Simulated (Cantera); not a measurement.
Charge: 1 mol SiC, 2.8 mol CO2, 42 mol N2, held at 1475 K.

Method: chemical equilibrium by Gibbs-energy minimisation in Cantera with the NASA 1993 tables (ideal gas, pure condensed phases). Candidate condensed phases: C, Si, SiC, SiO2, Si2N2O, Si3N4; 34 gas species. N2 is the only nitrogen source here; it is nearly inert below about 1500 K, so the nitride shown seldom forms there in practice. Mutual solubility and eutectic melting of coexisting phases are not modelled. The tables hold silica as quartz up to 1696 K and as liquid above; real silica turns to tridymite and cristobalite and melts near 1996 K. Kinetics and transport are ignored.

Question: What share of the Si ends up in condensed phases as a function of P (Pa), at 0.100, 0.750, 5.60, 42, 320, 2400, 18000, 130000, 1000000?

Answer: 
```csv
P (Pa),Si condensed (%),as
0.100,64.4,SiO2(β-quartz)
0.750,76.7,SiO2(β-quartz)
5.60,79.5,SiO2(β-quartz)
42,79.9,SiO2(β-quartz)
320,88.7,SiO2(β-quartz) + Si2N2O(s)
2400,99.2,SiO2(β-quartz) + Si2N2O(s)
18000,99.9,SiO2(β-quartz) + Si2N2O(s)
130000,100.0,SiO2(β-quartz) + Si2N2O(s)
1000000,100.0,SiO2(β-quartz)
```
